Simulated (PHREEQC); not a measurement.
Solution (20 °C): 37 mmol/kgw K2CO3, 0.16 mmol/kgw Al(NO3)3 and 4 mmol/kgw H3BO3. Closed to the air; pH follows from the charge balance.

Computed with PHREEQC (ion-association model, wateq4f.dat).

Give the saturation index SI = log(IAP/K) of Gibbsite (Al(OH)3), Al(OH)3(a) (Al(OH)3), before anything precipitates. Which could form?

Gibbsite +0.04; Al(OH)3(a) -2.69. Supersaturated: Gibbsite. (pH 10.85.)

A positive SI says that a solid can form, not how fast.
